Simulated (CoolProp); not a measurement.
A single-stage vapour-compression cycle with the fluid: evaporating at 216.15 K (dew point), condensing at 276.15 K (bubble point), superheat 8 K, subcooling 5 K, compressor efficiency 0.9, no pressure losses. The same conditions are run with several fluids, on thermodynamics alone (safety and materials aside).

Model: reference Helmholtz-energy equation of state of each fluid (R143a: Lemmon and Jacobsen 2000; R1234ze(E): Thol 2016; hydrogen sulfide: Lemmon 2006; ethane: Bücker 2006; R227EA: Lemmon 2016; R407C: Lemmon 2003), in CoolProp. Blends and air are pseudo-pure fits.

```json
[
 {"fluid": "R143a", "cooling COP": "2.54", "pressure ratio": "10.9", "discharge temperature (K)": "309.0", "refrigerating effect (kJ/kg)": "164", "volumetric capacity (kJ/m³)": "474"},
 {"fluid": "R1234ze(E)", "cooling COP": "2.61", "pressure ratio": "17.8", "discharge temperature (K)": "300.6", "refrigerating effect (kJ/kg)": "152", "volumetric capacity (kJ/m³)": "128"},
 {"fluid": "hydrogen sulfide", "cooling COP": "2.48", "pressure ratio": "9.43", "discharge temperature (K)": "405.8", "refrigerating effect (kJ/kg)": "439", "volumetric capacity (kJ/m³)": "981"},
 {"fluid": "ethane", "cooling COP": "2.28", "pressure ratio": "6.02", "discharge temperature (K)": "322.4", "refrigerating effect (kJ/kg)": "294", "volumetric capacity (kJ/m³)": "2200"},
 {"fluid": "R227EA", "cooling COP": "2.47", "pressure ratio": "18.8", "discharge temperature (K)": "282.4", "refrigerating effect (kJ/kg)": "95.2", "volumetric capacity (kJ/m³)": "102"},
 {"fluid": "R407C", "cooling COP": "2.25", "pressure ratio": "18.8", "discharge temperature (K)": "337.0", "refrigerating effect (kJ/kg)": "186", "volumetric capacity (kJ/m³)": "292"}
]
```
